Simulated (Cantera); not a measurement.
Standard-state values (1 bar) from the NASA 1993 polynomials, evaluated with Cantera. Values are per mole of reaction as written; species without (g) are pure solids or liquids, kept so even where they would boil at 1 bar.

Between 423 and 1098 K, where is each reaction favourable under standard conditions?
- CuF2(g) + N2O(g) ⇌ 2 N(g) + CuO + 2 F(g)
- 2 F2(g) + N2(g) + Cu2O ⇌ 2 CuF2 + N2O(g)
- 2 NO(g) + 2 CuF2 ⇌ N2(g) + 2 F2(g) + 2 CuO


- CuF2(g) + N2O(g) ⇌ 2 N(g) + CuO + 2 F(g): ΔG° is 1056 kJ at 423 K and 913 kJ at 1098 K; it stays positive (K < 1). ΔH° is 1159 kJ and ΔS° 224 J/K at 1098 K.
- 2 F2(g) + N2(g) + Cu2O ⇌ 2 CuF2 + N2O(g): ΔG° is -693 kJ at 423 K and -499 kJ at 1098 K; it stays negative (K > 1). ΔH° is -795 kJ and ΔS° -269 J/K at 1098 K.
- 2 NO(g) + 2 CuF2 ⇌ N2(g) + 2 F2(g) + 2 CuO: ΔG° is 539 kJ at 423 K and 479 kJ at 1098 K; it stays positive (K < 1). ΔH° is 563 kJ and ΔS° 76 J/K at 1098 K.
